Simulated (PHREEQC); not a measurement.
Part of a PHREEQC output (ion-association model, wateq4f.dat) (species under 1e-09 mol/kgw left out):

```
Initial solution 1.

-----------------------------Solution composition------------------------------

	Elements           Molality       Moles

	Ag                1.900e-03   1.900e-03
	F                 3.300e-02   3.300e-02
	N(5)              1.900e-03   1.900e-03

----------------------------Description of solution----------------------------

                                       pH  =   2.368      Charge balance
                                       pe  =   4.000
                        Activity of water  =   0.999
                 Ionic strength (mol/kgw)  =   6.509e-03
                       Mass of water (kg)  =   1.000e+00
                 Total alkalinity (eq/kg)  =  -3.300e-02
                       Temperature (°C)  =  25.00
                  Electrical balance (eq)  =  -6.529e-15
 Percent error, 100*(Cat-|An|)/(Cat+|An|)  =  -0.00
                               Iterations  =   8
                                  Total H  = 1.110454e+02
                                  Total O  = 5.551192e+01

----------------------------Distribution of species----------------------------

                                               Log       Log       Log    mole V
   Species          Molality    Activity  Molality  Activity     Gamma  cm³/mol

   H+              4.626e-03   4.285e-03    -2.335    -2.368    -0.033      0.00
   H2O             5.551e+01   9.993e-01     1.744    -0.000     0.000     18.07
Ag            1.900e-03
   Ag+             1.883e-03   1.729e-03    -2.725    -2.762    -0.037     (0)
   AgF             1.527e-05   1.529e-05    -4.816    -4.816     0.001     (0)
   AgNO3           1.540e-06   1.542e-06    -5.813    -5.812     0.001     (0)
F             3.300e-02
   HF              2.477e-02   2.481e-02    -1.606    -1.605     0.001     (0)
   F-              4.210e-03   3.860e-03    -2.376    -2.413    -0.038     (0)
   H2F2            1.601e-03   1.604e-03    -2.796    -2.795     0.001     (0)
   HF2-            4.007e-04   3.674e-04    -3.397    -3.435    -0.038     (0)
   AgF             1.527e-05   1.529e-05    -4.816    -4.816     0.001     (0)
N(5)          1.900e-03
   NO3-            1.898e-03   1.739e-03    -2.722    -2.760    -0.038     (0)
   AgNO3           1.540e-06   1.542e-06    -5.813    -5.812     0.001     (0)

------------------------------Saturation indices-------------------------------

  Phase               SI** log IAP   log K(298 K,   1 atm)

  Ag2O            -13.37     -0.79   12.58  Ag2O
  AgF:4H2O         -5.73     -5.18    0.55  AgF:4H2O
  AgMetal           6.75     -6.76  -13.51  Ag
  H2(g)           -12.74    -15.89   -3.15  H2
  H2O(g)           -1.51     -0.00    1.51  H2O
  O2(g)           -57.72    -60.61   -2.89  O2

**For a gas, SI = log10(fugacity). Fugacity = pressure * phi / 1 atm.
  For ideal gases, phi = 1.
```

What share of the F does its main species hold, and what mean charge does dissolved F carry?

HF holds 75 % of the F; over all its species the charge per F is -0.14.

No solid was allowed to form. Species that the database lacks are ignored. wateq4f.dat counts part of the HF as a dimer, H2F2, which phreeqc.dat doesn't know; its constant is uncertain. Rows of some solids may be left out of the saturation table. The pe isn't typed and stays at its default of 4, so the indices of metals, sulfur and redox gases mean little.
